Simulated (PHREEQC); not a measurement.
Solution (25 °C): 0.007 mol/kgw H3AsO3, 0.0084 mol/kgw HCl and 0.00081 mol/kgw ZnSO4. Closed to the air; pH follows from the charge balance.

The numbers come from PHREEQC with the ion-association model, wateq4f.dat.

| quantity | before | after |
|---|---|---|
| pH | 2.13 | 2.92 |
| ionic strength (mol/kgw) | 0.0109 | 0.0113 |
| Zn+2 (mol/kgw) | 0.000759 | 0.000747 |
| SO4-2 (mol/kgw) | 0.000505 | 0.000683 |
| HSO4- (mol/kgw) | 0.000265 | 5.88e-5 |
| ZnSO4 (mol/kgw) | 3.92e-5 | 5.16e-5 |
| SI of Arsenolite (As2O3) | -2.93 | -2.93 |
| SI of Goslarite (ZnSO4:7H2O) | -4.82 | -4.70 |

Name the change that produced these shifts.
A. H3AsO3 replaced by NaAsO2 at the same molality
B. ZnSO4 from 0.00081 to 8.1e-05 mol/kgw
C. H3AsO3 from 0.007 to 0.0063 mol/kgw
D. 0.0093 mol/kgw Na2SO4 added

A, H3AsO3 replaced by NaAsO2 at the same molality

No solid was allowed to form.
